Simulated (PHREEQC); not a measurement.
PHREEQC input (ion-association model, phreeqc.dat):

```
SOLUTION 1
  temp 75
  units mol/kgw
  pH 7 charge
  B 0.62
  S(6) 0.8
  Na 1.6
END
```

Output:

```
Initial solution 1.

-----------------------------Solution composition------------------------------

	Elements           Molality       Moles

	B                 6.200e-01   6.200e-01
	Na                1.600e+00   1.600e+00
	S(6)              8.000e-01   8.000e-01

----------------------------Description of solution----------------------------

                                       pH  =   5.074      Charge balance
                                       pe  =   4.000
    Specific Conductance (µS/cm,  75°C)  = 130861
                        Density (g/cm³)  =   1.07503
                               Volume (L)  =   1.07158
                        Activity of water  =   0.956
                 Ionic strength (mol/kgw)  =   1.593e+00
                       Mass of water (kg)  =   1.000e+00
                 Total alkalinity (eq/kg)  =   4.021e-12
                       Temperature (°C)  =  75.00
                  Electrical balance (eq)  =   5.833e-09
 Percent error, 100*(Cat-|An|)/(Cat+|An|)  =   0.00
                               Iterations  =   8
                                  Total H  = 1.128724e+02
                                  Total O  = 6.056622e+01

----------------------------Distribution of species----------------------------

                                               Log       Log       Log    mole V
   Species          Molality    Activity  Molality  Activity     Gamma  cm³/mol

   H+              1.185e-05   8.440e-06    -4.926    -5.074    -0.147      0.00
   OH-             4.491e-08   2.324e-08    -7.348    -7.634    -0.286     -0.81
   H2O             5.551e+01   9.555e-01     1.744    -0.020     0.000     18.48
B             6.200e-01
   H3BO3           6.199e-01   8.946e-01    -0.208    -0.048     0.159     41.59
   H2BO3-          1.478e-04   1.332e-04    -3.830    -3.875    -0.045     (0)
H(0)          4.563e-22
   H2              2.281e-22   3.292e-22   -21.642   -21.482     0.159     28.58
Na            1.600e+00
   Na+             1.197e+00   8.877e-01     0.078    -0.052    -0.130      1.09
   NaSO4-          4.033e-01   2.453e-01    -0.394    -0.610    -0.216     23.81
   NaOH            1.429e-18   2.063e-18   -17.845   -17.686     0.159     (0)
O(0)          3.206e-36
   O2              1.603e-36   2.313e-36   -35.795   -35.636     0.159     32.99
S(6)          8.000e-01
   NaSO4-          4.033e-01   2.453e-01    -0.394    -0.610    -0.216     23.81
   SO4-2           3.965e-01   4.202e-02    -0.402    -1.377    -0.975     22.87
   HSO4-           1.360e-04   1.226e-04    -3.866    -3.911    -0.045     42.94

------------------------------Saturation indices-------------------------------

  Phase               SI** log IAP   log K(348 K,   1 atm)

  H2(g)           -18.35    -21.48   -3.13  H2
  H2O(g)           -0.44     -0.02    0.42  H2O
  O2(g)           -32.54    -35.64   -3.10  O2

**For a gas, SI = log10(fugacity). Fugacity = pressure * phi / 1 atm.
  For ideal gases, phi = 1.
```

This is a speciation only: nothing precipitates in the calculation. Ionic strength above about 0.7 mol/kgw puts this run outside the model's range. Species that the database lacks are ignored. Away from 25 °C the constants follow the database's enthalpies or fits; those with neither stay at their 25 °C values. Rows of some solids may be left out of the saturation table. The pe isn't typed and stays at its default of 4, so the indices of metals, sulfur and redox gases mean little. Solids whose constants lack an enthalpy keep their 25 °C log K in the table.
